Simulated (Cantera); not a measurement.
Input (Python, Cantera) and output of one run.

```python
import numpy as np
import cantera as ct

gas_names = """
    Electron C C+ C- CCL CCLF3 CCL2 CCL2F2 CCL3 CCL3F CCL4 CF CF+ CF2 CF2+ CF3 CF3+ CF4 CH CH+ CHCL
    CHCLF2 CHCL2F CHCL3 CHF3 CH2 CH2CLF CH2CL2 CH2F2 CH3 CH3CL CH3F CH4 C2 C2+ C2- C2CL2 C2CL4 C2CL6
    C2F2 C2F4 C2H C2HCL C2HF C2H2,acetylene C2H2,vinylidene C2H3,vinyl C2H4 C2H5 C2H6 C3 C3H3,propargyl
    C3H4,allene C3H4,propyne C3H4,cyclo- C3H5,allyl C3H6,propylene C3H6,cyclo- C3H7,n-propyl
    C3H7,i-propyl C3H8 C4 C4H2 C4H4,1,3-cyclo- C4H6,butadiene C4H6,2-butyne C4H6,cyclo- C4H8,1-butene
    C4H8,cis2-buten C4H8,tr2-butene C4H8,isobutene C4H8,cyclo- C4H9,n-butyl C4H9,i-butyl C4H9,s-butyl
    C4H9,t-butyl C4H10,isobutane C4H10,n-butane C5 C5H6,1,3cyclo- C5H8,cyclo- C5H10,1-pentene
    C5H10,cyclo- C5H11,pentyl C5H11,t-pentyl C5H12,n-pentane C5H12,i-pentane CH3C(CH3)2CH3 C6H2
    C6H5,phenyl C6H6 C6H10,cyclo- C6H12,1-hexene C6H12,cyclo- C6H13,n-hexyl C7H7,benzyl C7H8
    C7H14,1-heptene C7H15,n-heptyl C7H16,n-heptane C8H8,styrene C8H10,ethylbenz C8H16,1-octene
    C8H17,n-octyl C8H18,isooctane C8H18,n-octane C9H19,n-nonyl C10H8,naphthale C10H21,n-decyl
    C12H9,o-bipheny C12H10,bipheny CL CL+ CL- CLF CLF3 CL2 F F+ F- F2 H H+ H- HCL HF H2 H2+ H2- H2F2
    H3F3 H4F4 H5F5 H6F6 H7F7
""".split()
cond_names = """
    C(gr) C6H6(L) C7H8(L) C8H18(L),n-octa
""".split()


def load(file, names, dense=False):
    # The tables refer to 1 bar. Condensed volumes are neglected.
    table = {s.name: s for s in ct.Species.list_from_file(file)}
    out = []
    for n in names:
        d = dict(table[n].input_data)
        d["thermo"] = dict(d["thermo"], **{"reference-pressure": 1e5})
        if dense:
            d["equation-of-state"] = {"model": "constant-volume", "density": "1e6 g/cm^3"}
        out.append(ct.Species.from_dict(d))
    return out


gas = ct.Solution(thermo="ideal-gas", species=load("nasa_gas.yaml", gas_names))
cond = {s.name: ct.Solution(thermo="fixed-stoichiometry", species=[s], name=s.name)
        for s in load("nasa_condensed.yaml", cond_names, dense=True)}
atoms = {
    'CH3Cl': {'C': 1, 'H': 3, 'CL': 1},
    'F2': {'F': 2},
    'H2': {'H': 2},
}
top_T = {'C(gr)': 4500}  # K; cautious upper limits of use, not melting points


def equilibrate(T, P, feed):
    n = {}
    for name, mol in feed.items():
        for a, k in atoms[name].items():
            n[a] = n.get(a, 0.0) + k * mol
    gas.TPX = T, P, n
    mass = sum(n.values()) * gas.mean_molecular_weight
    gas.equilibrate("TP")
    valid = [c for c in cond.values() if c.min_temp <= T <= top_T.get(c.name, c.max_temp)]
    mix = ct.Mixture([(gas, mass / gas.mean_molecular_weight)] + [(c, 0.0) for c in valid])
    mix.T, mix.P = T, P
    mix.equilibrate("TP", solver="vcs", rtol=1e-11, max_steps=5000)
    return mix


results = []
feed = {'CH3Cl': 1, 'F2': 0.9, 'H2': 0.25}  # mol
P = 13332.2  # Pa
for T in [2000, 2250, 2500, 2750, 3000, 3250, 3500, 3750, 4000, 4250, 4500, 4750, 5000]:
    mix = equilibrate(T, P, feed)
    results.append((T, P, feed, dict(zip(mix.species_names, mix.species_moles))))

top = {s: max(r[3][s] / sum(r[3][g] for g in gas_names) for r in results) for s in gas_names}
cols = sorted((s for s in top if top[s] > 0.001), key=lambda s: -top[s])[:9]
seen = [c for c in cond_names if any(r[3].get(c, 0) > 1e-12 for r in results)]
print("log10 of partial pressures in bar; condensed amounts in mol")
print(f"{'T/K':>10s}" + "".join(f"{s[:9]:>10s}" for s in cols + seen))
for T, P, feed, n in results:
    ng = sum(n[g] for g in gas_names)
    print(f"{T:10.4g}" + "".join(f"{np.log10(max(n[s] / ng * P / 1e5, 1e-99)):10.3f}" for s in cols)
          + "".join(f"{n.get(c, 0):10.4g}" for c in seen))
```

Output:

```
log10 of partial pressures in bar; condensed amounts in mol
       T/K        HF         H       HCL         F        CL         C        H2        C3        C2     C(gr)
      2000    -1.119    -3.703    -1.379    -6.380    -3.382   -10.517    -1.827   -10.557   -11.630    0.9994
      2250    -1.123    -3.041    -1.396    -5.334    -2.755    -8.439    -1.823    -8.187    -9.242    0.9975
      2500    -1.132    -2.508    -1.446    -4.503    -2.287    -6.779    -1.817    -6.304    -7.339    0.9915
      2750    -1.152    -2.081    -1.550    -3.824    -1.958    -5.423    -1.832    -4.773    -5.787    0.9745
      3000    -1.187    -1.756    -1.733    -3.243    -1.747    -4.295    -1.908    -3.506    -4.499    0.9118
      3250    -1.254    -1.542    -2.026    -2.725    -1.643    -3.342    -2.098    -2.441    -3.413    0.4679
      3500    -1.353    -1.406    -2.390    -2.276    -1.620    -2.746    -2.354    -2.192    -2.923         0
      3750    -1.498    -1.311    -2.761    -1.920    -1.631    -2.349    -2.624    -2.336    -2.739         0
      4000    -1.735    -1.251    -3.136    -1.695    -1.666    -2.056    -2.908    -2.625    -2.685         0
      4250    -2.049    -1.221    -3.493    -1.579    -1.701    -1.875    -3.202    -3.113    -2.794         0
      4500    -2.394    -1.207    -3.814    -1.526    -1.721    -1.792    -3.491    -3.782    -3.047         0
      4750    -2.732    -1.200    -4.099    -1.503    -1.731    -1.761    -3.762    -4.509    -3.360         0
      5000    -3.051    -1.197    -4.354    -1.493    -1.735    -1.749    -4.012    -5.212    -3.674         0
```

Equilibrium computed with Cantera from the NASA thermochemical tables; the gas is ideal and each condensed phase is pure. The tables' values for CCl are old estimates; treat these amounts as uncertain.
